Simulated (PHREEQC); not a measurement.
Make-up at 20 °C: 0.0013 mol/kgw HF, 0.0015 mol/kgw H2SiF6, 0.00052 mol/kgw H3BO3 and 0.02 mol/kgw H2SO4. Closed to the air; pH follows from the charge balance.

The numbers come from PHREEQC with the ion-association model, wateq4f.dat.

Give the saturation index SI = log(IAP/K) of SiO2(a) (SiO2), Chalcedony (SiO2), Quartz (SiO2), before anything precipitates. Which could form?

SiO2(a) -0.54; Chalcedony +0.32; Quartz +0.76. Supersaturated: Chalcedony, Quartz. (pH 1.58.)

SiF6-2 is the database's only silicon fluoride. Real BF4- forms and hydrolyses slowly; the run takes it at equilibrium.
